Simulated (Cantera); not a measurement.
Mixture: CH3OH : O2 : N2 = 1 : 1 : 3.1 (molar parts), equivalence ratio 1.5, at 0.580 bar, adiabatic and at constant pressure. Ignition delay is the time to a rise of 400 K.

Model: GRI-Mech 3.0 (53 species, 325 reactions), integrated in Cantera. GRI-Mech 3.0 was tuned for natural gas; its chemistry of methanol as a main component is partial and can be far from experiment.

At T0 = 1600 K, what is the delay, and which 8 reactions control it most (d ln τ / d ln k, from doubling and halving each rate constant)?

The delay is 0.128 ms.
```json
[
 {"reaction": "2 OH (+M) <=> H2O2 (+M)", "d ln τ / d ln k": "-0.24", "faster rate": "shortens it"},
 {"reaction": "CH2O + HO2 <=> H2O2 + HCO", "d ln τ / d ln k": "-0.22", "faster rate": "shortens it"},
 {"reaction": "CH3 + OH (+M) <=> CH3OH (+M)", "d ln τ / d ln k": "-0.22", "faster rate": "shortens it"},
 {"reaction": "CH2(S) + H2O (+M) <=> CH3OH (+M)", "d ln τ / d ln k": "-0.17", "faster rate": "shortens it"},
 {"reaction": "CH3OH + OH <=> CH3O + H2O", "d ln τ / d ln k": "-0.11", "faster rate": "shortens it"},
 {"reaction": "H2O2 + OH <=> H2O + HO2", "d ln τ / d ln k": "0.09", "faster rate": "lengthens it"},
 {"reaction": "H + O2 <=> O + OH", "d ln τ / d ln k": "-0.08", "faster rate": "shortens it"},
 {"reaction": "CH3OH + H <=> CH2OH + H2", "d ln τ / d ln k": "0.04", "faster rate": "lengthens it"}
]
```
